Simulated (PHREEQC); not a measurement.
Part of a PHREEQC output (ion-association model, phreeqc.dat) (species under 1e-09 mol/kgw left out):

```
Initial solution 1.

-----------------------------Solution composition------------------------------

	Elements           Molality       Moles

	K                 7.500e-03   7.500e-03
	Si                2.200e-05   2.200e-05

----------------------------Description of solution----------------------------

                                       pH  =  11.094      Charge balance
                                       pe  =   4.000
    Specific Conductance (µS/cm,  50°C)  = 3100
                        Density (g/cm³)  =   0.98840
                               Volume (L)  =   1.01216
                        Activity of water  =   1.000
                 Ionic strength (mol/kgw)  =   7.501e-03
                       Mass of water (kg)  =   1.000e+00
                 Total alkalinity (eq/kg)  =   7.500e-03
                       Temperature (°C)  =  50.00
                  Electrical balance (eq)  =  -7.806e-18
 Percent error, 100*(Cat-|An|)/(Cat+|An|)  =  -0.00
                               Iterations  =  10
                                  Total H  = 1.110200e+02
                                  Total O  = 5.551378e+01

----------------------------Distribution of species----------------------------

                                               Log       Log       Log    mole V
   Species          Molality    Activity  Molality  Activity     Gamma  cm³/mol

   OH-             7.478e-03   6.787e-03    -2.126    -2.168    -0.042     -3.72
   H2O             5.551e+01   9.997e-01     1.744    -0.000     0.000     18.23
K             7.500e-03
   K+              7.500e-03   6.810e-03    -2.125    -2.167    -0.042      9.64
Si            2.200e-05
   H3SiO4-         2.059e-05   1.871e-05    -4.686    -4.728    -0.042     28.17
   H2SiO4-2        9.297e-07   6.428e-07    -6.032    -6.192    -0.160     (0)
   H4SiO4          4.851e-07   4.860e-07    -6.314    -6.313     0.001     50.51

------------------------------Saturation indices-------------------------------

  Phase               SI** log IAP   log K(323 K,   1 atm)

  Chalcedony       -3.03     -6.31   -3.28  SiO2
  H2(g)           -30.30    -33.44   -3.14  H2
  H2O(g)           -0.92     -0.00    0.92  H2O
  O2(g)           -15.03    -18.06   -3.03  O2
  Quartz           -2.67     -6.31   -3.64  SiO2
  SiO2(a)          -3.79     -6.31   -2.52  SiO2

**For a gas, SI = log10(fugacity). Fugacity = pressure * phi / 1 atm.
  For ideal gases, phi = 1.
```

Problem. What share of the Si does its main species hold, and what mean charge does dissolved Si carry?

Solution. H3SiO4- holds 94 % of the Si; over all its species the charge per Si is -1.02.

This is a speciation only: nothing precipitates in the calculation. At this temperature some constants are extrapolated from 25 °C, and those without enthalpy data are left unchanged. Rows of some solids may be left out of the saturation table. The pe isn't typed and stays at its default of 4, so the indices of metals, sulfur and redox gases mean little. Solids whose constants lack an enthalpy keep their 25 °C log K in the table.
